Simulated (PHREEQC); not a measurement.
Alkaline etch or developer (model solution)

Solution (60 °C): 0.064 mol/kgw TMAH and 3.8e-05 mol/kgw H4SiO4. Closed to the air; pH follows from the charge balance.

All values are PHREEQC results (ion-association model, wateq4f.dat), not measurements.

Q: Give the saturation index SI = log(IAP/K) of Quartz (SiO2), Chalcedony (SiO2), before anything precipitates. Which could form?

A: Quartz -3.49; Chalcedony -3.82. All of them are undersaturated. (pH 11.73.)

(CH3)4N+ isn't in the database: it is added as a free cation with an ion size of 4 Å. Constants without temperature data keep their 25 °C values here.
